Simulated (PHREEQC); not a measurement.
Part of a PHREEQC output (ion-association model, phreeqc.dat) (species under 1e-09 mol/kgw left out):

```
Initial solution 1.

-----------------------------Solution composition------------------------------

	Elements           Molality       Moles

	Cl                1.300e-03   1.300e-03
	F                 5.600e-03   5.600e-03
	N(-3)             1.000e-03   1.000e-03
	P                 7.700e-02   7.700e-02
	Si                6.000e-04   6.000e-04

----------------------------Description of solution----------------------------

                                       pH  =   1.685      Charge balance
                                       pe  =   4.000
    Specific Conductance (µS/cm,  20°C)  = 7268
                        Density (g/cm³)  =   1.00251
                               Volume (L)  =   1.00523
                        Activity of water  =   0.998
                 Ionic strength (mol/kgw)  =   2.479e-02
                       Mass of water (kg)  =   1.000e+00
                 Total alkalinity (eq/kg)  =  -8.290e-02
                       Temperature (°C)  =  20.00
                  Electrical balance (eq)  =  -2.016e-12
 Percent error, 100*(Cat-|An|)/(Cat+|An|)  =  -0.00
                               Iterations  =   9
                                  Total H  = 1.112527e+02
                                  Total O  = 5.581510e+01

----------------------------Distribution of species----------------------------

                                               Log       Log       Log    mole V
   Species          Molality    Activity  Molality  Activity     Gamma  cm³/mol

   H+              2.341e-02   2.065e-02    -1.631    -1.685    -0.054      0.00
   H2O             5.551e+01   9.982e-01     1.744    -0.001     0.000     18.05
Cl            1.300e-03
   Cl-             1.300e-03   1.115e-03    -2.886    -2.953    -0.067     18.02
F             5.600e-03
   HF              3.197e-03   3.215e-03    -2.495    -2.493     0.002     12.26
   SiF6-2          3.780e-04   2.110e-04    -3.423    -3.676    -0.253     42.68
   F-              1.325e-04   1.135e-04    -3.878    -3.945    -0.067     -1.27
   HF2-            1.559e-06   1.342e-06    -5.807    -5.872    -0.065     21.92
N(-3)         1.000e-03
   NH4+            1.000e-03   8.501e-04    -3.000    -3.071    -0.071     17.89
P             7.700e-02
   H3PO4           5.478e-02   5.509e-02    -1.261    -1.259     0.002     47.12
   H2PO4-          2.222e-02   1.925e-02    -1.653    -1.716    -0.062     33.46
   HPO4-2          1.008e-07   5.624e-08    -6.997    -7.250    -0.253      7.31
Si            6.000e-04
   SiF6-2          3.780e-04   2.110e-04    -3.423    -3.676    -0.253     42.68
   H4SiO4          2.220e-04   2.233e-04    -3.654    -3.651     0.002     52.53

------------------------------Saturation indices-------------------------------

  Phase               SI** log IAP   log K(293 K,   1 atm)

  Chalcedony       -0.04     -3.65   -3.61  SiO2
  H2(g)           -11.41    -14.50   -3.09  H2
  H2O(g)           -1.63     -0.00    1.63  H2O
  NH3(g)          -12.69    -10.79    1.90  NH3
  O2(g)           -62.17    -65.03   -2.85  O2
  Quartz            0.41     -3.65   -4.06  SiO2
  SiO2(a)          -0.90     -3.65   -2.75  SiO2

**For a gas, SI = log10(fugacity). Fugacity = pressure * phi / 1 atm.
  For ideal gases, phi = 1.
```

### Question
What share of the Si does its main species hold, and what mean charge does dissolved Si carry?

### Answer
SiF6-2 holds 63 % of the Si; over all its species the charge per Si is -1.26.

This is a speciation only: nothing precipitates in the calculation. Saturation is exceeded, for instance for Quartz (slow to form); the values hold only as long as no solid forms. Complexes and solids missing from the database can't appear. SiF6-2 is the database's only silicon fluoride. Rows of some solids may be left out of the saturation table. The pe isn't typed and stays at its default of 4, so the indices of metals, sulfur and redox gases mean little.
